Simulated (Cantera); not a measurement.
Feed: 1 mol C₂F₆, 0.036 mol HCl, 0.36 mol F₂, equilibrated at 51000 Pa.

Equilibrium computed with Cantera from the NASA thermochemical tables; the gas is ideal and each condensed phase is pure. Candidate condensed phases: C, C₆H₆, C₇H₈, C₈H₁₈; 118 gas species. The feed counts by its element totals alone. The tables' values for C₂F₄ are old estimates; treat these amounts as uncertain. Gases not in the tables: C₂F₆ and larger saturated fluorocarbons. Rates play no part. All values below are at 2848 K.

Base state: F 0.450, CF₂ 0.371, CF₄ 0.122, CF₃ 0.0278, CF 0.0101, HF 0.00955, Cl 0.00947, ClF 6.50e-5 (mole fractions); condensed: gas only.

What changes in the equilibrium state with this change: F₂ from 0.36 to 0.04 mol?


| species | before | after |
|---|---|---|
| CF₂ | 0.371 | 0.447 |
| F | 0.450 | 0.383 |
| CF₄ | 0.122 | 0.106 |
| CF | 0.0101 | 0.0143 |
| Cl | 0.00947 | 0.0106 |
| HF | 0.00955 | 0.0107 |
| CF₃ | 0.0278 | 0.0285 |
| C₃ | 2.17e-6 | 1.01e-5 |
| C₂F₂ | 3.56e-5 | 7.17e-5 |
| C₂F₄ | 2.76e-5 | 4.01e-5 |
